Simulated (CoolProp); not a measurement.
A single-stage vapour-compression cycle with acetone: evaporating at 310.15 K (dew point), condensing at 379.15 K (bubble point), superheat 10 K, subcooling 8 K, compressor efficiency 0.85, no pressure losses. Each further row changes one setting.

Model: reference Helmholtz-energy equation of state, Lemmon 2006, in CoolProp. It is a short technical equation, of lower accuracy than the large ones.

```tsv
case	cooling COP	pressure ratio	discharge temperature (K)	refrigerating effect (kJ/kg)	volumetric capacity (kJ/m³)
as stated	3.23	8.60	412.1	398	450
evaporating temperature 315.15 K	3.59	7.09	409.4	404	547
condensing temperature 374.15 K	3.54	7.59	406.4	410	463
subcooling 13 K	3.32	8.60	412.1	410	463
superheat 20 K	3.23	8.60	422.5	412	450
compressor efficiency 0.75	2.85	8.60	421.2	398	450
```
